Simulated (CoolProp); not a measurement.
CF3OCH3 (HFE-143m) along the isotherm 333.1 K: density (kg/m³) from the reference equation and from simpler models built on Tc = 377.9 K, pc = 3645 kPa, ω = 0.289; each cubic takes its own stable root.

Model: reference Helmholtz-energy equation of state, Akasaka 2012, in CoolProp.

```
p (kPa)   phase  reference
-------  ------  ---------
720         gas      29.74
2160     liquid      967.5
2880     liquid      976.1
3600     liquid      984.0
4320     liquid      991.3
5040     liquid      998.2
5760     liquid       1005
6480     liquid       1011
7200     liquid       1016
```

Q: How far does each simpler model (van der Waals, Redlich-Kwong) lie from the reference over these 9 states: mean and median of the absolute difference, and the worst?

A: 
- van der Waals: mean 37.5 %, median 40.9 %, worst -45.1 % at 333.1 K and 2160 kPa
- Redlich-Kwong: mean 19.1 %, median 20.7 %, worst -23.9 % at 333.1 K and 2160 kPa
